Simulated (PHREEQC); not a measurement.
A made-up water analysis in mg/L, 25 °C, pH 3.33, pe 9.9: Na 243; K 1.02; Ca 203; Mg 70.5; Cl 94; S(6) as SO4 1180; Fe(3) 2.27.

Valence states are taken as typed.

All values are PHREEQC results (ion-association model, wateq4f.dat), not measurements.

Give the saturation index SI = log(IAP/K) of Mirabilite (Na2SO4:10H2O), Goethite (FeOOH), Gypsum (CaSO4:2H2O), Jarosite-K (KFe3(SO4)2(OH)6), Jarosite-Na (NaFe3(SO4)2(OH)6), before anything precipitates. Which could form?

Mirabilite -5.34; Goethite +4.56; Gypsum -0.51; Jarosite-K +0.56; Jarosite-Na -0.75. Supersaturated: Goethite, Jarosite-K. (pH 3.33.)
